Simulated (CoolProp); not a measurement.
The fluid at 298.15 K and 1.69 MPa is throttled through a valve to 0.637 MPa with no heat exchange. The same conditions are run with several fluids, on thermodynamics alone (safety and materials aside).

Values from CoolProp's reference Helmholtz-energy equation of state of each fluid (propane: Lemmon 2009; neopentane: Lemmon 2006; diethyl ether: Thol 2014; tetrahydrofuran: Fiedler 2023; n-decane: Lemmon 2006).

```json
[
 {"fluid": "propane", "temperature change (K)": "-15.0", "final phase": "two-phase, vapour fraction 0.110", "final density (kg/m³)": "103"},
 {"fluid": "neopentane", "temperature change (K)": "+0.3", "final phase": "liquid", "final density (kg/m³)": "585"},
 {"fluid": "diethyl ether", "temperature change (K)": "+0.3", "final phase": "liquid", "final density (kg/m³)": "708"},
 {"fluid": "tetrahydrofuran", "temperature change (K)": "+0.4", "final phase": "liquid", "final density (kg/m³)": "882"},
 {"fluid": "n-decane", "temperature change (K)": "+0.5", "final phase": "liquid", "final density (kg/m³)": "727"}
]
```
